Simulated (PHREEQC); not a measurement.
PHREEQC input (Pitzer model, pitzer.dat):

```
SOLUTION 1
  temp 20
  units mol/kgw
  pH 7 charge
  S(6) 0.02
  Si 5.6e-07
  C(4) 5.4e-06
END
```

Output (species under 1e-12 mol/kgw left out):

```
Initial solution 1.

-----------------------------Solution composition------------------------------

	Elements           Molality       Moles

	C(4)              5.400e-06   5.400e-06
	S(6)              2.000e-02   2.000e-02
	Si                5.600e-07   5.600e-07

----------------------------Description of solution----------------------------

                                       pH  =   1.610      Charge balance
                                       pe  =   4.000
    Specific Conductance (µS/cm,  20°C)  = 9597
                        Density (g/cm³)  =   0.99961
                               Volume (L)  =   1.00236
                        Activity of water  =   0.999
                 Ionic strength (mol/kgw)  =   3.923e-02
                       Mass of water (kg)  =   1.000e+00
                 Total alkalinity (eq/kg)  =  -4.000e-02
                       Total CO2 (mol/kg)  =   5.400e-06
                       Temperature (°C)  =  20.00
                  Electrical balance (eq)  =  -2.639e-12
 Percent error, 100*(Cat-|An|)/(Cat+|An|)  =  -0.00
                               Iterations  =  16
                         Gamma iterations  =   3
                      Osmotic coefficient  =   0.90787
                         Density of water  =   0.99820
                                  Total H  = 1.110524e+02
                                  Total O  = 5.558623e+01

----------------------------Distribution of species----------------------------

                                                    MacInnes  MacInnes
                                MacInnes       Log       Log       Log    mole V
   Species          Molality    Activity  Molality  Activity     Gamma  cm³/mol

   H+              2.962e-02   2.453e-02    -1.528    -1.610    -0.082      0.00
   H2O             5.551e+01   9.992e-01     1.744    -0.000     0.000     18.05
C(4)          5.400e-06
   CO2             5.400e-06   5.407e-06    -5.268    -5.267     0.001     34.19
   HCO3-           1.154e-10   9.365e-11    -9.938   -10.029    -0.091     24.55
S(6)          2.000e-02
   HSO4-           1.038e-02   8.747e-03    -1.984    -2.058    -0.075     40.05
   SO4-2           9.615e-03   4.296e-03    -2.017    -2.367    -0.350     14.55
Si            5.600e-07
   H4SiO4          5.600e-07   5.591e-07    -6.252    -6.253    -0.001     52.53

------------------------------Saturation indices-------------------------------

  Phase               SI** log IAP   log K(293 K,   1 atm)

  Chalcedony       -2.64     -6.25   -3.61  SiO2
  CO2(g)           -3.86     -5.27   -1.41  CO2
  H2O(g)           -1.63     -0.00    1.63  H2O
  Quartz           -2.20     -6.25   -4.05  SiO2
  SiO2(a)          -3.55     -6.25   -2.71  SiO2

**For a gas, SI = log10(fugacity). Fugacity = pressure * phi / 1 atm.
  For ideal gases, phi = 1.
```

This is a speciation only: nothing precipitates in the calculation. Rows of some solids may be left out of the saturation table. The pe isn't typed and stays at its default of 4, so the indices of metals, sulfur and redox gases mean little.
